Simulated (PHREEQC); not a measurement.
Consider water at 25 °C with 0.0052 mol BaCl2, 5.5e-05 mol Na2SO4 and 0.00075 mol KCl per kg of water. Closed to the air; pH follows from the charge balance.

The numbers come from PHREEQC with the ion-association model, phreeqc.dat.

| Item | Value |
|---|---|
| ionic strength | 0.0164 mol/kgw |
| specific conductance | 1390 µS/cm |

| species | molality | activity | log γ |
|---|---|---|---|
| Cl- | 0.0112 | 0.00979 | -0.056 |
| Ba+2 | 0.00517 | 0.00311 | -0.221 |
| K+ | 0.000750 | 0.000658 | -0.057 |
| Na+ | 0.000110 | 9.70e-5 | -0.054 |
| SO4-2 | 2.83e-5 | 1.72e-5 | -0.217 |
| BaSO4 | 2.66e-5 | 2.67e-5 | 0.002 |
| H+ | 1.14e-7 | 1.02e-7 | -0.047 |
| OH- | 1.13e-7 | 9.91e-8 | -0.057 |
| KSO4- | 8.97e-8 | 7.94e-8 | -0.053 |

This is a speciation only: nothing precipitates in the calculation. The solution is supersaturated, for example in Barite, so a real one may precipitate; this is no full list.
